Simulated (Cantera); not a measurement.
Feed: 1 mol CCl4, 0.14 mol CH4, at 2800 K and 180 Torr.

Equilibrium computed with Cantera from the NASA thermochemical tables; the gas is ideal and each condensed phase is pure. Candidate condensed phases: C, C6H6, C7H8, C8H18; 91 gas species. The tables' values for CCl are old estimates; treat these amounts as uncertain. The numbers say what is thermodynamically allowed, not how fast it happens.

Base state: Cl 0.856, HCl 0.136, Cl2 0.00401, H 0.00306, H2 0.000337, C3 0.000132, C2Cl2 9.73e-5, C2HCl 8.03e-5 (mole fractions); condensed: C(graphite).

Problem. What changes in the equilibrium state with this change: CCl4 replaced by CHF3?

Solution. 
```tsv
species	before	after
HF	0	0.615
F	0	0.198
CF2	0	0.164
Cl	0.856	0
HCl	0.136	0
CF	0	0.0147
CF4	0	0.00445
Cl2	0.00401	0
CF3	0	0.00331
C2Cl2	9.73e-5	0
C2HCl	8.03e-5	0
C(graphite), mol	1.14	0.667
```
Gases not in the tables: C2F6 and larger saturated fluorocarbons.

Problem. What changes in the equilibrium state with this change: CCl4 replaced by CH2F2?

Solution. 
```csv
species,before,after
HF,0,0.852
H2,0.000337,0.0920
H,0.00306,0.0507
Cl,0.856,0
HCl,0.136,0
Cl2,0.00401,0
F,0,0.00197
CF,0,0.000146
C2Cl2,9.73e-5,0
C2HCl,8.03e-5,0
"C(graphite), mol",1.14,1.12
```
